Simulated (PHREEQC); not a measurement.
Part of a PHREEQC output (Pitzer model, pitzer.dat) (species under 1e-09 mol/kgw left out):

```
Initial solution 1.

-----------------------------Solution composition------------------------------

	Elements           Molality       Moles

	C(4)              2.600e-03   2.600e-03
	Mg                1.050e-03   1.050e-03
	Na                5.200e-03   5.200e-03
	S(6)              1.050e-03   1.050e-03

----------------------------Description of solution----------------------------

                                       pH  =   9.986      Charge balance
                                       pe  =   4.000
    Specific Conductance (µS/cm,  60°C)  = 1559
                        Density (g/cm³)  =   0.98359
                               Volume (L)  =   1.01712
                        Activity of water  =   1.000
                 Ionic strength (mol/kgw)  =   9.216e-03
                       Mass of water (kg)  =   1.000e+00
                 Total alkalinity (eq/kg)  =   5.200e-03
                       Total CO2 (mol/kg)  =   2.600e-03
                       Temperature (°C)  =  60.00
                  Electrical balance (eq)  =  -2.572e-15
 Percent error, 100*(Cat-|An|)/(Cat+|An|)  =  -0.00
                               Iterations  =  15
                         Gamma iterations  =   3
                      Osmotic coefficient  =   0.94004
                         Density of water  =   0.98319
                                  Total H  = 1.110147e+02
                                  Total O  = 5.551935e+01

----------------------------Distribution of species----------------------------

                                                    MacInnes  MacInnes
                                MacInnes       Log       Log       Log    mole V
   Species          Molality    Activity  Molality  Activity     Gamma  cm³/mol

   OH-             1.044e-03   9.357e-04    -2.981    -3.029    -0.048     -3.86
   H2O             5.551e+01   9.998e-01     1.744    -0.000     0.000     18.32
C(4)          2.600e-03
   HCO3-           1.137e-03   1.049e-03    -2.944    -2.979    -0.035     25.94
   CO3-2           1.098e-03   7.132e-04    -2.959    -3.147    -0.187     -2.91
   MgCO3           3.653e-04   3.653e-04    -3.437    -3.437     0.000    -17.09
   CO2             2.060e-07   2.063e-07    -6.686    -6.686     0.001     36.19
Mg            1.050e-03
   Mg+2            5.916e-04   3.574e-04    -3.228    -3.447    -0.219    -22.91
   MgCO3           3.653e-04   3.653e-04    -3.437    -3.437     0.000    -17.09
   MgOH+           9.310e-05   8.279e-05    -4.031    -4.082    -0.051     (0)
Na            5.200e-03
   Na+             5.200e-03   4.685e-03    -2.284    -2.329    -0.045     -0.19
S(6)          1.050e-03
   SO4-2           1.050e-03   6.656e-04    -2.979    -3.177    -0.198     16.05

------------------------------Saturation indices-------------------------------

  Phase               SI** log IAP   log K(333 K,   1 atm)

  Brucite           1.00     -9.50  -10.51  Mg(OH)2
  Burkeite        -22.70    -23.48   -0.77  Na6CO3(SO4)2
  CO2(g)           -4.90     -6.69   -1.78  CO2
  Epsomite         -4.98     -6.62   -1.65  MgSO4:7H2O
  H2O(g)           -0.71     -0.00    0.71  H2O
  Hexahydrite      -4.96     -6.62   -1.67  MgSO4:6H2O
  Kieserite        -5.62     -6.62   -1.00  MgSO4:H2O
  Leonhardite      -5.74     -6.62   -0.89  MgSO4:4H2O
  Magnesite         1.35     -6.59   -7.95  MgCO3
  Mirabilite       -7.72     -7.84   -0.12  Na2SO4:10H2O
  Nahcolite        -4.72    -15.46  -10.74  NaHCO3
  Natron           -6.98     -7.81   -0.82  Na2CO3:10H2O
  Pentahydrite     -5.34     -6.62   -1.28  MgSO4:5H2O
  Thenardite       -7.36     -7.84   -0.48  Na2SO4
  Trona           -11.88    -23.27  -11.38  Na3H(CO3)2:2H2O

**For a gas, SI = log10(fugacity). Fugacity = pressure * phi / 1 atm.
  For ideal gases, phi = 1.
```

Question: What share of the Mg does its main species hold, and what mean charge does dissolved Mg carry?

Answer: Mg+2 holds 56 % of the Mg; over all its species the charge per Mg is 1.22.

This is a speciation only: nothing precipitates in the calculation. Saturation is exceeded, for instance for Magnesite (slow to form); the values hold only as long as no solid forms. At this temperature some constants are extrapolated from 25 °C, and those without enthalpy data are left unchanged. Rows of some solids may be left out of the saturation table. The pe isn't typed and stays at its default of 4, so the indices of metals, sulfur and redox gases mean little. Solids whose constants lack an enthalpy keep their 25 °C log K in the table.
